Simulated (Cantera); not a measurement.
An isothermal, constant-pressure homogeneous reactor starts with CH4 : CO2 = 1 : 0.69 (molar parts), at 1223 K and 1.18 atm. Integrator tolerance rtol = 1e-08.

Model: GRI-Mech 3.0 (53 species, 325 reactions), integrated in Cantera.

Task: What does this change do: temperature 1223 to 1498 K?

Result: 
| quantity | before | after |
|---|---|---|
| x(CH4) at 4.00 s | 0.588 (gas-phase equilibrium 0.100) | 0.0720 (gas-phase equilibrium 0.0507) |
| x(CO2) at 4.00 s | 0.408 (gas-phase equilibrium 0.000105) | 0.0518 (gas-phase equilibrium 2.21e-6) |
| x(CH2O) at 4.00 s | 6.06e-8 (gas-phase equilibrium 1.17e-7) | 3.09e-7 (gas-phase equilibrium 1.13e-7) |
| x(H2O2) at 4.00 s | <1e-12 (gas-phase equilibrium <1e-12) | <1e-12 (gas-phase equilibrium <1e-12) |
| x(CH2) at 4.00 s | <1e-12 (gas-phase equilibrium <1e-12) | 3.34e-9 (gas-phase equilibrium 4.27e-10) |
| x(CH3) at 4.00 s | 3.89e-6 (gas-phase equilibrium 7.95e-7) | 4.05e-5 (gas-phase equilibrium 2.30e-5) |

Task: What does this change do: temperature 1223 to 1400 K?

Result: 
```json
[
 {"quantity": "x(CH4) at 4.00 s", "before": "0.588 (gas-phase equilibrium 0.100)", "after": "0.265 (gas-phase equilibrium 0.0812)"},
 {"quantity": "x(CO2) at 4.00 s", "before": "0.408 (gas-phase equilibrium 0.000105)", "after": "0.213 (gas-phase equilibrium 5.48e-6)"},
 {"quantity": "x(CH2O) at 4.00 s", "before": "6.06e-8 (gas-phase equilibrium 1.17e-7)", "after": "4.46e-7 (gas-phase equilibrium 1.12e-7)"},
 {"quantity": "x(H2O2) at 4.00 s", "before": "<1e-12 (gas-phase equilibrium <1e-12)", "after": "<1e-12 (gas-phase equilibrium <1e-12)"},
 {"quantity": "x(CH2) at 4.00 s", "before": "<1e-12 (gas-phase equilibrium <1e-12)", "after": "4.15e-10 (gas-phase equilibrium 5.02e-11)"},
 {"quantity": "x(CH3) at 4.00 s", "before": "3.89e-6 (gas-phase equilibrium 7.95e-7)", "after": "3.30e-5 (gas-phase equilibrium 1.06e-5)"}
]
```
